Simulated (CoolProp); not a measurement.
The fluid at 293.15 K and 10.8 MPa (liquid) is heated at constant pressure to 475.8 K. The same conditions are run with several fluids, on thermodynamics alone (safety and materials aside).

Values from CoolProp's reference Helmholtz-energy equation of state of each fluid (dimethyl carbonate: Zhou 2011; o-xylene: Zhou 2012; isobutene: Lemmon 2005; R125: Lemmon 2005; acetone: Lemmon 2006).

```csv
fluid,heat (kJ/kg),final phase,final density (kg/m³)
dimethyl carbonate,365,liquid,___
o-xylene,___,liquid,732
isobutene,515,supercritical,323
R125,___,supercritical,___
acetone,___,liquid,571
```

What belongs in the gaps?


- dimethyl carbonate, final density (kg/m³): 826
- o-xylene, heat (kJ/kg): 372
- R125, heat (kJ/kg): 259
- R125, final density (kg/m³): 413
- acetone, heat (kJ/kg): 436
